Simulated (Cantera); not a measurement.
Input (Python, Cantera) and output of one run.

```python
import numpy as np
import cantera as ct

gas_names = """
    C CCL CCL2 CCL3 CCL4 CH CHCL CHCL3 CH2 CH2CL2 CH3 CH3CL CH4 C2 C2CL2 C2CL4 C2CL6 C2H C2HCL
    C2H2,acetylene C2H2,vinylidene C2H3,vinyl C2H4 C2H5 C2H6 C3 C3H3,propargyl C3H4,allene C3H4,propyne
    C3H4,cyclo- C3H5,allyl C3H6,propylene C3H6,cyclo- C3H7,n-propyl C3H7,i-propyl C3H8 C4 C4H2
    C4H4,1,3-cyclo- C4H6,butadiene C4H6,2-butyne C4H6,cyclo- C4H8,1-butene C4H8,cis2-buten
    C4H8,tr2-butene C4H8,isobutene C4H8,cyclo- C4H9,n-butyl C4H9,i-butyl C4H9,s-butyl C4H9,t-butyl
    C4H10,isobutane C4H10,n-butane C5 C5H6,1,3cyclo- C5H8,cyclo- C5H10,1-pentene C5H10,cyclo-
    C5H11,pentyl C5H11,t-pentyl C5H12,n-pentane C5H12,i-pentane CH3C(CH3)2CH3 C6H2 C6H5,phenyl C6H6
    C6H10,cyclo- C6H12,1-hexene C6H12,cyclo- C6H13,n-hexyl C7H7,benzyl C7H8 C7H14,1-heptene
    C7H15,n-heptyl C7H16,n-heptane C8H8,styrene C8H10,ethylbenz C8H16,1-octene C8H17,n-octyl
    C8H18,isooctane C8H18,n-octane C9H19,n-nonyl C10H8,naphthale C10H21,n-decyl C12H9,o-bipheny
    C12H10,bipheny CL CL2 H HCL H2 Si SiC SiC2 SiC4H12 SiCL SiCL2 SiCL3 SiCL4 SiH SiHCL3 SiH2 SiH2CL2
    SiH3 SiH3CL SiH4 Si2 Si2C Si3
""".split()
cond_names = """
    C(gr) C6H6(L) C7H8(L) C8H18(L),n-octa Si(cr) Si(L) SiC(b)
""".split()


def load(file, names, dense=False):
    # The tables refer to 1 bar. Condensed volumes are neglected.
    table = {s.name: s for s in ct.Species.list_from_file(file)}
    out = []
    for n in names:
        d = dict(table[n].input_data)
        d["thermo"] = dict(d["thermo"], **{"reference-pressure": 1e5})
        if dense:
            d["equation-of-state"] = {"model": "constant-volume", "density": "1e6 g/cm^3"}
        out.append(ct.Species.from_dict(d))
    return out


gas = ct.Solution(thermo="ideal-gas", species=load("nasa_gas.yaml", gas_names))
cond = {s.name: ct.Solution(thermo="fixed-stoichiometry", species=[s], name=s.name)
        for s in load("nasa_condensed.yaml", cond_names, dense=True)}
atoms = {
    '(CH3)2SiCl2': {'C': 2, 'H': 6, 'Si': 1, 'CL': 2},
    'H2': {'H': 2},
}
top_T = {'C(gr)': 4500, 'SiC(b)': 3050}  # K; cautious upper limits of use, not melting points


def equilibrate(T, P, feed):
    n = {}
    for name, mol in feed.items():
        for a, k in atoms[name].items():
            n[a] = n.get(a, 0.0) + k * mol
    gas.TPX = T, P, n
    mass = sum(n.values()) * gas.mean_molecular_weight
    gas.equilibrate("TP")
    valid = [c for c in cond.values() if c.min_temp <= T <= top_T.get(c.name, c.max_temp)]
    mix = ct.Mixture([(gas, mass / gas.mean_molecular_weight)] + [(c, 0.0) for c in valid])
    mix.T, mix.P = T, P
    mix.equilibrate("TP", solver="vcs", rtol=1e-11, max_steps=5000)
    return mix


results = []
T = 2150  # K
P = 19000  # Pa
for m in [43, 56, 73, 94, 120, 160, 210, 270, 340, 450]:
    feed = {'(CH3)2SiCl2': 1, 'H2': m}  # mol
    mix = equilibrate(T, P, feed)
    results.append((T, P, feed, dict(zip(mix.species_names, mix.species_moles))))

top = {s: max(r[3][s] / sum(r[3][g] for g in gas_names) for r in results) for s in gas_names}
cols = sorted((s for s in top if top[s] > 1e-05), key=lambda s: -top[s])[:6]
seen = [c for c in cond_names if any(r[3].get(c, 0) > 1e-12 for r in results)]
print("log10 of partial pressures in bar; condensed amounts in mol")
print(f"{'n(H2)':>10s}" + "".join(f"{s[:9]:>10s}" for s in cols + seen))
for T, P, feed, n in results:
    ng = sum(n[g] for g in gas_names)
    print(f"{feed['H2']:10.4g}" + "".join(f"{np.log10(max(n[s] / ng * P / 1e5, 1e-99)):10.3f}" for s in cols)
          + "".join(f"{n.get(c, 0):10.4g}" for c in seen))
```

Output:

```
log10 of partial pressures in bar; condensed amounts in mol
     n(H2)        H2       HCL         H C2H2,acet     SiCL2        CL     C(gr)    SiC(b)
        43    -0.745    -2.105    -2.748    -3.458    -4.194    -4.243    0.8478    0.9745
        56    -0.741    -2.209    -2.745    -3.454    -4.407    -4.350    0.7953    0.9758
        73    -0.738    -2.317    -2.744    -3.451    -4.625    -4.458    0.7284    0.9756
        94    -0.735    -2.420    -2.743    -3.448    -4.835    -4.563    0.6471    0.9741
       120    -0.733    -2.522    -2.742    -3.446    -5.040    -4.666    0.5474    0.9712
       160    -0.732    -2.643    -2.741    -3.445    -5.283    -4.787    0.3951    0.9657
       210    -0.730    -2.758    -2.740    -3.443    -5.514    -4.903    0.2054    0.9581
       270    -0.730    -2.865    -2.740    -3.451    -5.725    -5.011         0     0.948
       340    -0.729    -2.963    -2.739    -3.544    -5.877    -5.110         0    0.9297
       450    -0.728    -3.084    -2.739    -3.653    -6.063    -5.230         0    0.8977
```

Equilibrium computed with Cantera from the NASA thermochemical tables; the gas is ideal and each condensed phase is pure. The feed counts by its element totals alone. The tables' values for SiCl are old estimates; treat these amounts as uncertain. Gases not in the tables: Si2H6 and higher silanes.
